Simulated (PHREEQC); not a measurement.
PHREEQC input (ion-association model, wateq4f.dat):

```
SOLUTION 1
  temp 25
  units mmol/kgw
  pH 7 charge
  Si 13
  F 128
  Na 26
  N(-3) 25
END
```

Output:

```
Initial solution 1.

-----------------------------Solution composition------------------------------

	Elements           Molality       Moles

	F                 1.280e-01   1.280e-01
	N(-3)             2.500e-02   2.500e-02
	Na                2.600e-02   2.600e-02
	Si                1.300e-02   1.300e-02

----------------------------Description of solution----------------------------

                                       pH  =   3.141      Charge balance
                                       pe  =   4.000
                        Activity of water  =   0.998
                 Ionic strength (mol/kgw)  =   6.463e-02
                       Mass of water (kg)  =   1.000e+00
                 Total alkalinity (eq/kg)  =  -7.700e-02
                       Temperature (°C)  =  25.00
                  Electrical balance (eq)  =  -2.404e-15
 Percent error, 100*(Cat-|An|)/(Cat+|An|)  =  -0.00
                               Iterations  =   9
                                  Total H  = 1.111374e+02
                                  Total O  = 5.550622e+01

----------------------------Distribution of species----------------------------

                                               Log       Log       Log    mole V
   Species          Molality    Activity  Molality  Activity     Gamma  cm³/mol

   H+              8.565e-04   7.223e-04    -3.067    -3.141    -0.074      0.00
   OH-             1.743e-11   1.383e-11   -10.759   -10.859    -0.100     (0)
   H2O             5.551e+01   9.981e-01     1.744    -0.001     0.000     18.07
F             1.280e-01
   F-              2.377e-02   1.887e-02    -1.624    -1.724    -0.100     (0)
   HF              2.013e-02   2.044e-02    -1.696    -1.690     0.006     (0)
   SiF6-2          1.300e-02   5.598e-03    -1.886    -2.252    -0.366     (0)
   HF2-            1.864e-03   1.479e-03    -2.730    -2.830    -0.100     (0)
   H2F2            1.072e-03   1.088e-03    -2.970    -2.963     0.006     (0)
   NaF             2.229e-04   2.262e-04    -3.652    -3.645     0.006     (0)
H(0)          7.278e-18
   H2              3.639e-18   3.693e-18   -17.439   -17.433     0.006     (0)
N(-3)         2.500e-02
   NH4+            2.500e-02   2.016e-02    -1.602    -1.696    -0.093     (0)
   NH3             1.590e-08   1.590e-08    -7.798    -7.798     0.000     (0)
Na            2.600e-02
   Na+             2.578e-02   2.084e-02    -1.589    -1.681    -0.092     (0)
   NaF             2.229e-04   2.262e-04    -3.652    -3.645     0.006     (0)
O(0)          0.000e+00
   O2              0.000e+00   0.000e+00   -57.523   -57.516     0.006     (0)
Si            1.300e-02
   SiF6-2          1.300e-02   5.598e-03    -1.886    -2.252    -0.366     (0)
   H4SiO4          2.947e-10   2.991e-10    -9.531    -9.524     0.006     (0)
   H3SiO4-         7.637e-17   6.106e-17   -16.117   -16.214    -0.097     (0)
   H2SiO4-2        1.310e-26   5.750e-27   -25.883   -26.240    -0.357     (0)

------------------------------Saturation indices-------------------------------

  Phase               SI** log IAP   log K(298 K,   1 atm)

  Chalcedony       -5.97     -9.52   -3.55  SiO2
  Cristobalite     -5.94     -9.52   -3.59  SiO2
  H2(g)           -14.28    -17.43   -3.15  H2
  H2O(g)           -1.51     -0.00    1.51  H2O
  NH3(g)           -9.57     -7.80    1.77  NH3
  O2(g)           -54.62    -57.52   -2.89  O2
  Quartz           -5.54     -9.52   -3.98  SiO2
  Silicagel        -6.50     -9.52   -3.02  SiO2
  SiO2(a)          -6.81     -9.52   -2.71  SiO2

**For a gas, SI = log10(fugacity). Fugacity = pressure * phi / 1 atm.
  For ideal gases, phi = 1.
```

No solid was allowed to form. Species that the database lacks are ignored. SiF6-2 is the database's only silicon fluoride. Rows of some solids may be left out of the saturation table. The pe isn't typed and stays at its default of 4, so the indices of metals, sulfur and redox gases mean little.
